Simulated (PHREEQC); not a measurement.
Part of a PHREEQC output (ion-association model, wateq4f.dat) (species under 1e-09 mol/kgw left out):

```
Initial solution 1.

-----------------------------Solution composition------------------------------

	Elements           Molality       Moles

	Cl                1.000e-04   1.000e-04
	Cu(2)             2.600e-03   2.600e-03
	Na                1.000e-04   1.000e-04
	S(6)              6.360e-02   6.360e-02

----------------------------Description of solution----------------------------

                                       pH  =   1.233      Charge balance
                                       pe  =   4.000
                        Activity of water  =   0.998
                 Ionic strength (mol/kgw)  =   8.813e-02
                       Mass of water (kg)  =   1.000e+00
                 Total alkalinity (eq/kg)  =  -1.220e-01
                       Temperature (°C)  =  45.00
                  Electrical balance (eq)  =  -3.391e-14
 Percent error, 100*(Cat-|An|)/(Cat+|An|)  =  -0.00
                               Iterations  =   9
                                  Total H  = 1.111344e+02
                                  Total O  = 5.576062e+01

----------------------------Distribution of species----------------------------

                                               Log       Log       Log    mole V
   Species          Molality    Activity  Molality  Activity     Gamma  cm³/mol

   H+              7.081e-02   5.845e-02    -1.150    -1.233    -0.083      0.00
   H2O             5.551e+01   9.977e-01     1.744    -0.001     0.000     18.19
Cl            1.000e-04
   Cl-             9.950e-05   7.626e-05    -4.002    -4.118    -0.116     (0)
   CuCl+           4.973e-07   3.837e-07    -6.303    -6.416    -0.113     (0)
Cu(2)         2.600e-03
   Cu+2            1.854e-03   7.465e-04    -2.732    -3.127    -0.395     (0)
   CuSO4           7.458e-04   7.611e-04    -3.127    -3.119     0.009     (0)
   CuCl+           4.973e-07   3.837e-07    -6.303    -6.416    -0.113     (0)
Na            1.000e-04
   Na+             9.760e-05   7.645e-05    -4.011    -4.117    -0.106     (0)
   NaSO4-          2.397e-06   1.893e-06    -5.620    -5.723    -0.103     (0)
S(6)          6.360e-02
   HSO4-           5.119e-02   3.984e-02    -1.291    -1.400    -0.109     (0)
   SO4-2           1.166e-02   4.387e-03    -1.933    -2.358    -0.425     (0)
   CuSO4           7.458e-04   7.611e-04    -3.127    -3.119     0.009     (0)
   NaSO4-          2.397e-06   1.893e-06    -5.620    -5.723    -0.103     (0)

------------------------------Saturation indices-------------------------------

  Phase               SI** log IAP   log K(318 K,   1 atm)

  Antlerite       -15.10     -6.81    8.29  Cu3(OH)4SO4
  Atacamite       -13.15     -6.68    6.48  Cu2(OH)3Cl
  Brochantite     -22.81     -7.47   15.34  Cu4(OH)6SO4
  Chalcanthite     -2.92     -5.49   -2.57  CuSO4:5H2O
  Cu(OH)2          -8.60     -0.66    7.94  Cu(OH)2
  CuOCuSO4        -16.04     -6.15    9.89  CuO:CuSO4
  CuSO4            -7.66     -5.48    2.17  CuSO4
  H2(g)           -10.47    -13.70   -3.23  H2
  H2O(g)           -1.03     -0.00    1.03  H2O
  Halite           -9.86     -8.23    1.62  NaCl
  Langite         -22.44     -7.47   14.96  Cu4(OH)6SO4:H2O
  Melanothallite  -14.52    -11.36    3.16  CuCl2
  Mirabilite      -10.36    -10.60   -0.24  Na2SO4:10H2O
  O2(g)           -55.93    -58.94   -3.01  O2
  Tenorite         -7.58     -0.66    6.92  CuO
  Thenardite      -10.39    -10.59   -0.21  Na2SO4

**For a gas, SI = log10(fugacity). Fugacity = pressure * phi / 1 atm.
  For ideal gases, phi = 1.
```

Q: What share of the Cu does its main species hold, and what mean charge does dissolved Cu carry?

A: Cu+2 holds 71 % of the Cu; over all its species the charge per Cu is 1.43.

This is a speciation only: nothing precipitates in the calculation. Complexes and solids missing from the database can't appear. Away from 25 °C the constants follow the database's enthalpies or fits; those with neither stay at their 25 °C values. Rows of some solids may be left out of the saturation table. The pe isn't typed and stays at its default of 4, so the indices of metals, sulfur and redox gases mean little. Solids whose constants lack an enthalpy keep their 25 °C log K in the table.
